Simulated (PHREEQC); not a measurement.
PHREEQC input (ion-association model, wateq4f.dat):

```
SOLUTION 1
  temp 35
  units mol/kgw
  pH 7 charge
  F 0.45
  N(-3) 0.25
  C(4) 1 CO2(g) 0
END
```

Output (species under 1e-12 mol/kgw left out):

```
Initial solution 1.

-----------------------------Solution composition------------------------------

	Elements           Molality       Moles

	C(4)              2.506e-02   2.506e-02  Equilibrium with CO2(g)
	F                 4.500e-01   4.500e-01
	N(-3)             2.500e-01   2.500e-01

----------------------------Description of solution----------------------------

                                       pH  =   3.346      Charge balance
                                       pe  =   4.000
                        Activity of water  =   0.989
                 Ionic strength (mol/kgw)  =   2.506e-01
                       Mass of water (kg)  =   1.000e+00
                 Total alkalinity (eq/kg)  =  -2.000e-01
                       Total CO2 (mol/kg)  =   2.506e-02
                       Temperature (°C)  =  35.00
                  Electrical balance (eq)  =   5.266e-16
 Percent error, 100*(Cat-|An|)/(Cat+|An|)  =   0.00
                               Iterations  =   9
                                  Total H  = 1.122125e+02
                                  Total O  = 5.555638e+01

----------------------------Distribution of species----------------------------

                                               Log       Log       Log    mole V
   Species          Molality    Activity  Molality  Activity     Gamma  cm³/mol

   H+              5.740e-04   4.512e-04    -3.241    -3.346    -0.104      0.00
   OH-             6.577e-11   4.502e-11   -10.182   -10.347    -0.165     (0)
   H2O             5.551e+01   9.892e-01     1.744    -0.005     0.000     18.12
C(4)          2.506e-02
   CO2             2.502e-02   2.651e-02    -1.602    -1.577     0.025     (0)
   HCO3-           3.903e-05   2.845e-05    -4.409    -4.546    -0.137     (0)
   CO3-2           1.250e-11   3.527e-12   -10.903   -11.453    -0.549     (0)
F             4.500e-01
   F-              1.782e-01   1.219e-01    -0.749    -0.914    -0.165     (0)
   HF              9.359e-02   9.915e-02    -1.029    -1.004     0.025     (0)
   HF2-            7.237e-02   4.953e-02    -1.140    -1.305    -0.165     (0)
   H2F2            1.675e-02   1.774e-02    -1.776    -1.751     0.025     (0)
N(-3)         2.500e-01
   NH4+            2.500e-01   1.836e-01    -0.602    -0.736    -0.134     (0)
   NH3             4.587e-07   4.587e-07    -6.338    -6.338     0.000     (0)

------------------------------Saturation indices-------------------------------

  Phase               SI** log IAP   log K(308 K,   1 atm)

  CO2(g)            0.00     -1.58   -1.58  CO2
  H2(g)           -14.69    -17.88   -3.19  H2
  H2O(g)           -1.26     -0.00    1.26  H2O
  NH3(g)           -7.91     -6.34    1.58  NH3
  O2(g)           -50.54    -53.50   -2.96  O2

**For a gas, SI = log10(fugacity). Fugacity = pressure * phi / 1 atm.
  For ideal gases, phi = 1.
```

No solid was allowed to form. Carbamate, which ammonia and carbonate form, is missing from the database. wateq4f.dat counts part of the HF as a dimer, H2F2, which phreeqc.dat doesn't know; its constant is uncertain. Rows of some solids may be left out of the saturation table. The pe isn't typed and stays at its default of 4, so the indices of metals, sulfur and redox gases mean little. Solids whose constants lack an enthalpy keep their 25 °C log K in the table.
